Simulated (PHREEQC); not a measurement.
Predominance of Ca at 25 °C: total Ca 1e-05 mol/kgw, in an inert sodium salt; pH is set by adding NaOH or an inert acid, and the ionic strength runs from 0.0011 to 0.32 mol/kgw over the map. No CO2 enters from the air. The second axis is log10 of total P in mol/kgw; Ca is present as Ca, under 0.21 atm of O2. Only these solids could form: Portlandite, Hydroxyapatite.  Each point names the form that holds most of the Ca.

Computed with PHREEQC (ion-association model, wateq4f.dat).

```
log total P | pH from 1 to 9 in steps of 0.5
  -1.2 | 11111111111133344
 -1.62 | 11111111111133322
 -2.03 | 11111111111111322
 -2.45 | 11111111111111122
 -2.87 | 11111111111111122
 -3.28 | 11111111111111112
  -3.7 | 11111111111111112
 -4.12 | 11111111111111111
 -4.53 | 11111111111111111
 -4.95 | 11111111111111111
 -5.37 | 11111111111111111
 -5.78 | 11111111111111111
  -6.2 | 11111111111111111
```

Key: 1 = Ca+2, 2 = Hydroxyapatite (solid), 3 = CaHPO4 (aq), 4 = CaPO4-.

Phases and species missing from the database can't appear, and slow reactions may keep a real system off this map. H3PO4, which wateq4f.dat lacks, is added to it with the constant of phreeqc.dat.
